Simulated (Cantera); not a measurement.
Predominance diagram of B at 1775 K against the partial pressures of O2 and N2 (log10, bar). Standard-state values (1 bar) from the NASA 1993 polynomials, evaluated with Cantera. Candidates: B(s), BN(s), B2O3(l). Only these pure phases compete in this equilibrium. 

Task: Which phase is stable at these pairs, and which metal-bearing vapour leads over it? (-11.3, -1.5); (-11.3, -7.2); (-7.2, -6.4); (1, 0.2); (-6.4, -3.1); (-8, -4.7); (-7.2, -4.7)

Result: 
| log p(O2) | log p(N2) | phase | chief vapour | log p (bar) |
|---|---|---|---|---|
| -11.3 | -1.5 | B2O3(l) | B2O3 | -2.6 |
| -11.3 | -7.2 | B2O3(l) | B2O3 | -2.6 |
| -7.2 | -6.4 | B2O3(l) | B2O3 | -2.6 |
| 1 | 0.2 | B2O3(l) | B2O3 | -2.6 |
| -6.4 | -3.1 | B2O3(l) | B2O3 | -2.6 |
| -8 | -4.7 | B2O3(l) | B2O3 | -2.6 |
| -7.2 | -4.7 | B2O3(l) | B2O3 | -2.6 |
